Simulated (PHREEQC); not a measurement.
Part of a PHREEQC output (ion-association model, wateq4f.dat) (species under 1e-09 mol/kgw left out):

```
Initial solution 1.

-----------------------------Solution composition------------------------------

	Elements           Molality       Moles

	F                 1.100e-01   1.100e-01
	Rb                1.720e-04   1.720e-04
	S(6)              8.600e-05   8.600e-05

----------------------------Description of solution----------------------------

                                       pH  =   2.174      Charge balance
                                       pe  =   4.000
                        Activity of water  =   0.998
                 Ionic strength (mol/kgw)  =   7.514e-03
                       Mass of water (kg)  =   1.000e+00
                 Total alkalinity (eq/kg)  =  -1.100e-01
                       Temperature (°C)  =  57.00
                  Electrical balance (eq)  =  -7.385e-13
 Percent error, 100*(Cat-|An|)/(Cat+|An|)  =  -0.00
                               Iterations  =   9
                                  Total H  = 1.111224e+02
                                  Total O  = 5.550656e+01

----------------------------Distribution of species----------------------------

                                               Log       Log       Log    mole V
   Species          Molality    Activity  Molality  Activity     Gamma  cm³/mol

   H+              7.301e-03   6.700e-03    -2.137    -2.174    -0.037      0.00
   H2O             5.551e+01   9.981e-01     1.744    -0.001     0.000     18.30
F             1.100e-01
   HF              8.853e-02   8.868e-02    -1.053    -1.052     0.001     (0)
   H2F2            6.034e-03   6.044e-03    -2.219    -2.219     0.001     (0)
   F-              5.288e-03   4.793e-03    -2.277    -2.319    -0.043     (0)
   HF2-            2.057e-03   1.864e-03    -2.687    -2.729    -0.043     (0)
Rb            1.720e-04
   Rb+             1.720e-04   1.561e-04    -3.764    -3.807    -0.042     (0)
S(6)          8.600e-05
   HSO4-           4.439e-05   4.034e-05    -4.353    -4.394    -0.042     (0)
   SO4-2           4.161e-05   2.848e-05    -4.381    -4.545    -0.165     (0)

------------------------------Saturation indices-------------------------------

  Phase               SI** log IAP   log K(330 K,   1 atm)

  H2(g)           -12.35    -15.62   -3.27  H2
  H2O(g)           -0.76     -0.00    0.76  H2O
  O2(g)           -48.75    -51.81   -3.06  O2

**For a gas, SI = log10(fugacity). Fugacity = pressure * phi / 1 atm.
  For ideal gases, phi = 1.
```

### Question
What share of the S does its main species hold, and what mean charge does dissolved S carry?

### Answer
HSO4- holds 52 % of the S; over all its species the charge per S is -1.48.

No solid was allowed to form. wateq4f.dat counts part of the HF as a dimer, H2F2, which phreeqc.dat doesn't know; its constant is uncertain. Away from 25 °C the constants follow the database's enthalpies or fits; those with neither stay at their 25 °C values. Rows of some solids may be left out of the saturation table. The pe isn't typed and stays at its default of 4, so the indices of metals, sulfur and redox gases mean little. Solids whose constants lack an enthalpy keep their 25 °C log K in the table.
